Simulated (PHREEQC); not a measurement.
HF is added in steps, without added water, to 1 kg of water holding 2.7 mmol/kgw HCl, 1 mmol/kgw CuSO4 and 0.24 mmol/kgw Fe2(SO4)3, at 50 °C. Oxygen alone is held at its pressure in air (log pO2 = -0.68). No CO2 enters from the air. The run lets Goethite, Tenorite, Brochantite, Antlerite, Atacamite, Chalcanthite, CuF2:2H2O precipitate or redissolve, and no other solid.

Base run: PHREEQC, ion-association model, wateq4f.dat. Each further column changes one thing. The table gives FeF3 (mol/kgw).

```tsv
HF added (mol)	base	temperature from 50 to 10 °C	CuSO4 replaced by Cu(BF4)2 at the same molality	CuSO4 from 0.001 to 0.0001 mol/kgw	no solid may form
0	0	0	1.71e-5	0	0
0.001215	2.67e-7	9.82e-6	2.35e-5	2.75e-7	2.39e-5
0.00243	2.11e-6	5.80e-5	3.16e-5	2.17e-6	?
0.003645	7.01e-6	0.000147	4.18e-5	7.20e-6	?
0.004455	1.26e-5	0.000204	5.02e-5	1.30e-5	0.000164
0.00567	2.54e-5	0.000237	6.57e-5	2.61e-5	0.000196
0.006885	4.43e-5	0.000261	8.56e-5	4.53e-5	0.000220
0.0081	7.01e-5	0.000279	0.000111	7.16e-5	?
```

Q: Fill in the missing entries.

A: 
- 0.00243, no solid may form: 8.76e-5
- 0.003645, no solid may form: 0.000138
- 0.0081, no solid may form: 0.000240

Constants without temperature data keep their 25 °C values here. Fluoro complexes past AlF4- and FeF3 are missing from the database. Real BF4- forms and hydrolyses slowly; the run takes it at equilibrium. In at least one series the solution becomes supersaturated in solids that the run did not let form, among them Goethite.
